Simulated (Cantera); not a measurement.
Charge: 1 mol Ti(OiPr)₄, 3.4 mol H₂, 8.6 mol N₂, at 750 Torr.

These are equilibrium values from Cantera (NASA tables, ideal gas, pure condensed phases), not measurements of a reactor. Candidate condensed phases: C, C₆H₆, C₇H₈, C₈H₁₈, H₂O, Ti, TiC, TiN, TiO, TiO₂, Ti₂O₃, Ti₃O₅, Ti₄O₇; 139 gas species. The feed counts by its element totals alone. TiN: taken at fixed stoichiometry. The numbers say what is thermodynamically allowed, not how fast it happens.

**Question.** At 1748 K, list the 6 most abundant gas species with their mole fractions, and the condensed phases.

**Answer.** H₂ 0.588, N₂ 0.274, CO 0.136, HCN 0.00190, CH₄ 0.000318, H 0.000175. Condensed: C(graphite) + TiN(s).
